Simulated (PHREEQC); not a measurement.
Part of a PHREEQC output (ion-association model, phreeqc.dat) (species under 1e-09 mol/kgw left out):

```
Initial solution 1.

-----------------------------Solution composition------------------------------

	Elements           Molality       Moles

	Cl                2.000e-02   2.000e-02
	Mg                1.000e-02   1.000e-02
	Na                5.600e-02   5.600e-02
	S(6)              2.800e-02   2.800e-02
	Si                3.000e-04   3.000e-04

----------------------------Description of solution----------------------------

                                       pH  =   6.717      Charge balance
                                       pe  =   4.000
    Specific Conductance (µS/cm,  25°C)  = 6410
                        Density (g/cm³)  =   1.00139
                               Volume (L)  =   1.00356
                        Activity of water  =   0.998
                 Ionic strength (mol/kgw)  =   9.204e-02
                       Mass of water (kg)  =   1.000e+00
                 Total alkalinity (eq/kg)  =   1.472e-17
                       Temperature (°C)  =  25.00
                  Electrical balance (eq)  =   4.761e-12
 Percent error, 100*(Cat-|An|)/(Cat+|An|)  =   0.00
                               Iterations  =   5
                                  Total H  = 1.110136e+02
                                  Total O  = 5.561942e+01

----------------------------Distribution of species----------------------------

                                               Log       Log       Log    mole V
   Species          Molality    Activity  Molality  Activity     Gamma  cm³/mol

   H+              2.317e-07   1.920e-07    -6.635    -6.717    -0.082      0.00
   OH-             6.853e-08   5.262e-08    -7.164    -7.279    -0.115     -3.75
   H2O             5.551e+01   9.982e-01     1.744    -0.001     0.000     18.07
Cl            2.000e-02
   Cl-             2.000e-02   1.545e-02    -1.699    -1.811    -0.112     18.33
Mg            1.000e-02
   Mg+2            5.611e-03   2.332e-03    -2.251    -2.632    -0.381    -21.16
   MgSO4           4.389e-03   4.483e-03    -2.358    -2.348     0.009      5.84
   MgOH+           5.464e-08   4.401e-08    -7.263    -7.356    -0.094     (0)
Na            5.600e-02
   Na+             5.380e-02   4.249e-02    -1.269    -1.372    -0.102     -1.11
   NaSO4-          2.202e-03   1.746e-03    -2.657    -2.758    -0.101     16.19
S(6)          2.800e-02
   SO4-2           2.141e-02   8.200e-03    -1.669    -2.086    -0.417     15.54
   MgSO4           4.389e-03   4.483e-03    -2.358    -2.348     0.009      5.84
   NaSO4-          2.202e-03   1.746e-03    -2.657    -2.758    -0.101     16.19
   HSO4-           1.948e-07   1.531e-07    -6.710    -6.815    -0.105     40.53
Si            3.000e-04
   H4SiO4          2.997e-04   3.061e-04    -3.523    -3.514     0.009     52.08
   H3SiO4-         3.033e-07   2.351e-07    -6.518    -6.629    -0.111     28.23

------------------------------Saturation indices-------------------------------

  Phase               SI** log IAP   log K(298 K,   1 atm)

  Chalcedony        0.04     -3.51   -3.55  SiO2
  Chrysotile       -6.83     25.37   32.20  Mg3Si2O5(OH)4
  H2(g)           -21.48    -24.58   -3.10  H2
  H2O(g)           -1.50     -0.00    1.50  H2O
  Halite           -4.75     -3.18    1.57  NaCl
  O2(g)           -40.32    -43.21   -2.89  O2
  Quartz            0.47     -3.51   -3.98  SiO2
  Sepiolite        -4.70     11.06   15.76  Mg2Si3O7.5OH:3H2O
  Sepiolite(d)     -7.60     11.06   18.66  Mg2Si3O7.5OH:3H2O
  SiO2(a)          -0.80     -3.51   -2.71  SiO2
  Talc             -3.05     18.35   21.40  Mg3Si4O10(OH)2

**For a gas, SI = log10(fugacity). Fugacity = pressure * phi / 1 atm.
  For ideal gases, phi = 1.
```

Question: What share of the Na does its main species hold, and what mean charge does dissolved Na carry?

Answer: Na+ holds 96 % of the Na; over all its species the charge per Na is 0.92.

This is a speciation only: nothing precipitates in the calculation. Saturation is exceeded, for instance for Quartz (slow to form); the values hold only as long as no solid forms. Complexes and solids missing from the database can't appear. Rows of some solids may be left out of the saturation table. The pe isn't typed and stays at its default of 4, so the indices of metals, sulfur and redox gases mean little.
